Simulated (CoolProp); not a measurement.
500 sccm (0 °C, 1 atm) of nitrogen bubbles through liquid n-dodecane at 342.9 K and leaves saturated at a total pressure of 0.00939 MPa (ideal gas phase). Each further row changes one setting.

Computed with CoolProp (reference Helmholtz-energy equation of state, Lemmon 2004). It is a short technical equation, of lower accuracy than the large ones.

```json
[
 {"case": "as stated", "vapour pressure (kPa)": "0.411", "mole fraction of vapour": "0.0438", "delivery (mg/min)": "174", "delivery (sccm)": "22.9", "change of delivery for a bath 1 K warmer (%)": "6.3"},
 {"case": "bath temperature 347.9 K", "vapour pressure (kPa)": "0.548", "mole fraction of vapour": "0.0584", "delivery (mg/min)": "[?]", "delivery (sccm)": "31.0", "change of delivery for a bath 1 K warmer (%)": "6.2"},
 {"case": "total pressure 0.0188 MPa", "vapour pressure (kPa)": "0.411", "mole fraction of vapour": "[?]", "delivery (mg/min)": "[?]", "delivery (sccm)": "11.2", "change of delivery for a bath 1 K warmer (%)": "6.2"}
]
```

**Question.** Some entries are withheld; supply them.

**Answer.** 
- bath temperature 347.9 K, delivery (mg/min): 236
- total pressure 0.0188 MPa, mole fraction of vapour: 0.0219
- total pressure 0.0188 MPa, delivery (mg/min): 84.9
